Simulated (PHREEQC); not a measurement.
0.93 g of hydrous ferric oxide (600 m²/g; 0.2 weak and 0.005 strong sites per Fe, Dzombak-Morel constants, diffuse double layer) in 1 kg of water with 0.1 mol/kgw of an inert sodium salt and 0.00052 mol CuSO4, at 25 °C; the pH is set by adding NaOH or the inert anion's acid. Oxygen is held at 0.21 atm. No CO2 enters from the air. No solid was allowed to form.

Base run: PHREEQC, ion-association model, wateq4f.dat. Each further column changes one thing. The table gives Cu sorbed (%).

```tsv
pH	base	no electrostatic term (-no_edl)	background salt from 0.1 to 0.01 mol/kgw	oxide from 0.93 to 4.7 g/kgw	0.00022 mol/kgw CuCl2 added
3	0.1	0.1	0.1	0.5	0.1
4.33	12.3	…	…	…	10.5
5.67	93.4	96.9	94.7	99.3	…
7	99.9	100.0	99.9	100.0	99.8
8.33	99.8	99.9	99.8	100.0	99.6
9.67	99.6	…	…	100.0	98.8
11	97.5	…	99.3	99.9	92.8
```

Task: Complete the blanks.

Result: 
- 4.33, no electrostatic term (-no_edl): 14.1
- 4.33, background salt from 0.1 to 0.01 mol/kgw: 14.4
- 4.33, oxide from 0.93 to 4.7 g/kgw: 47.2
- 5.67, 0.00022 mol/kgw CuCl2 added: 91.6
- 9.67, no electrostatic term (-no_edl): 92.3
- 9.67, background salt from 0.1 to 0.01 mol/kgw: 99.7
- 11, no electrostatic term (-no_edl): 9.2

In at least one series the solution becomes supersaturated in solids that the run did not let form, among them Tenorite. The database's constant for dissolved Cu(OH)2 is higher than later reviews accept. The oxide is taken as insoluble; below pH 4 it would dissolve.
